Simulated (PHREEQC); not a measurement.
PHREEQC input (Pitzer model, pitzer.dat):

```
SOLUTION 1
  temp 25
  units mol/kgw
  pH 7 charge
  Na 6.1
  Cl 0.067
  K 0.067
END
```

Output (species under 1e-08 mol/kgw left out):

```
Initial solution 1.

-----------------------------Solution composition------------------------------

	Elements           Molality       Moles

	Cl                6.700e-02   6.700e-02
	K                 6.700e-02   6.700e-02
	Na                6.100e+00   6.100e+00

----------------------------Description of solution----------------------------

                                       pH  =  15.173      Charge balance
                                       pe  =   4.000
    Specific Conductance (µS/cm,  25°C)  = 489207
                        Density (g/cm³)  =   1.19743
                               Volume (L)  =   1.04305
                        Activity of water  =   0.723
                 Ionic strength (mol/kgw)  =   6.167e+00
                       Mass of water (kg)  =   1.000e+00
                 Total alkalinity (eq/kg)  =   6.100e+00
                       Temperature (°C)  =  25.00
                  Electrical balance (eq)  =  -1.094e-09
 Percent error, 100*(Cat-|An|)/(Cat+|An|)  =  -0.00
                               Iterations  =  14
                         Gamma iterations  =   5
                      Osmotic coefficient  =   1.46104
                         Density of water  =   0.99704
                                  Total H  = 1.171124e+02
                                  Total O  = 6.160622e+01

----------------------------Distribution of species----------------------------

                                                    MacInnes  MacInnes
                                MacInnes       Log       Log       Log    mole V
   Species          Molality    Activity  Molality  Activity     Gamma  cm³/mol

   OH-             6.100e+00   1.089e+01     0.785     1.037     0.252      4.93
   H2O             5.551e+01   7.228e-01     1.744    -0.141     0.000     18.07
Cl            6.700e-02
   Cl-             6.700e-02   4.129e-02    -1.174    -1.384    -0.210     20.12
K             6.700e-02
   K+              6.700e-02   1.048e-01    -1.174    -0.980     0.194     12.20
Na            6.100e+00
   Na+             6.100e+00   6.199e+00     0.785     0.792     0.007      1.29

------------------------------Saturation indices-------------------------------

  Phase               SI** log IAP   log K(298 K,   1 atm)

  H2O(g)           -1.64     -0.14    1.50  H2O
  Halite           -2.17     -0.59    1.58  NaCl
  Sylvite          -3.27     -2.36    0.90  KCl

**For a gas, SI = log10(fugacity). Fugacity = pressure * phi / 1 atm.
  For ideal gases, phi = 1.
```

Precipitation was switched off in this run. In brines, pH and single-ion activities rest on the MacInnes convention. Rows of some solids may be left out of the saturation table. The pe isn't typed and stays at its default of 4, so the indices of metals, sulfur and redox gases mean little.
